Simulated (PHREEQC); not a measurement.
Predominance of As at 25 °C: total As 3e-05 mol/kgw, F 0.0021, Cl 0.042, in an inert sodium salt; pH is set by adding NaOH or an inert acid, and the ionic strength runs from 0.13 to 0.28 mol/kgw over the map. No CO2 enters from the air. The second axis is pe, inside the stability field of water, with full redox equilibrium. Solids allowed: Arsenolite, As_native. Others were left out.  Each point names the form that holds most of the As.

All values are PHREEQC results (ion-association model, wateq4f.dat), not measurements.

### Question
Which form predominates at each of these points? (1) pH 1, pe 5 (Eh 0.30 V); (2) pH 5, pe 5 (Eh 0.30 V); (3) pH 1, pe 15.5 (Eh 0.92 V); (4) pH 8, pe 8 (Eh 0.47 V).

### Answer
(1) H3AsO3 (aq); (2) H2AsO4-; (3) H3AsO4 (aq); (4) HAsO4-2.

Phases and species missing from the database can't appear, and slow reactions may keep a real system off this map.  Bromine and chlorine redox is not in the database.
